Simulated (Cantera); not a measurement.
What does this Cantera script print?

```python
import numpy as np
import cantera as ct

gas = ct.Solution("gri30.yaml")
gas.TPX = 350, 1000000, {'CH4': 1, 'O2': 4, 'N2': 15}
inlet = ct.Reservoir(gas, clone=True)
gas.equilibrate("HP")  # start burning
reactor = ct.IdealGasConstPressureReactor(gas, energy="on", clone=False)
exhaust = ct.Reservoir(gas, clone=True)
tau = [0.03, 0.014, 0.0063, 0.0029, 0.0013, 0.0006, 0.00027, 0.00012, 5.7e-05, 2.6e-05, 1.2e-05][0]
for a, b in ((inlet, reactor), (reactor, exhaust)):
    ct.MassFlowController(a, b, mdot=lambda t: reactor.mass / tau)
net = ct.ReactorNet([reactor])
show = ['CH4', 'O2', 'O', 'CH2CO', 'C2H2', 'H2O2']

rows = []
print(f"{'tau/s':>10s}{'T/K':>9s}" + "".join(f"{s:>11s}" for s in show))
for tau in [0.03, 0.014, 0.0063, 0.0029, 0.0013, 0.0006, 0.00027, 0.00012, 5.7e-05, 2.6e-05, 1.2e-05]:
    net.initial_time = 0.0
    net.advance(30 * tau)
    before = gas.X
    net.advance(40 * tau)
    drift = np.max(np.abs(gas.X - before) / (gas.X + 1e-9))
    rows.append([gas.T, *gas[show].X, drift])
    print(f"{tau:10.3e}{gas.T:9.1f}" + "".join(f"{x:11.3e}" for x in gas[show].X))
```

Output:

```
     tau/s      T/K        CH4         O2          O      CH2CO       C2H2       H2O2
 3.000e-02   1516.3  7.616e-05  1.005e-01  3.668e-06  4.570e-07  2.229e-07  1.924e-07
 1.400e-02   1508.2  1.582e-04  1.010e-01  5.673e-06  1.492e-06  4.910e-07  3.639e-07
 6.300e-03   1486.5  3.852e-04  1.025e-01  8.623e-06  5.302e-06  9.589e-07  9.246e-07
 2.900e-03    350.0  5.000e-02  2.000e-01  1.253e-30  4.916e-19  4.185e-20  1.535e-18
 1.300e-03    350.0  5.000e-02  2.000e-01 -1.536e-33  2.509e-22  2.136e-23  7.836e-22
 6.000e-04    350.0  5.000e-02  2.000e-01 -6.176e-35  1.585e-23  1.349e-24  4.950e-23
 2.700e-04    350.0  5.000e-02  2.000e-01 -4.505e-36  1.001e-24  8.523e-26  3.127e-24
 1.200e-04    350.0  5.000e-02  2.000e-01 -4.101e-37  6.324e-26  5.384e-27  1.975e-25
 5.700e-05    350.0  5.000e-02  2.000e-01 -3.651e-38  3.995e-27  3.401e-28  1.247e-26
 2.600e-05    350.0  5.000e-02  2.000e-01 -1.659e-39  2.523e-28  2.148e-29  7.880e-28
 1.200e-05    350.0  5.000e-02  2.000e-01 -2.903e-40  1.594e-29  1.357e-30  4.977e-29
```

Computed with Cantera and GRI-Mech 3.0 (53 species, 325 reactions).
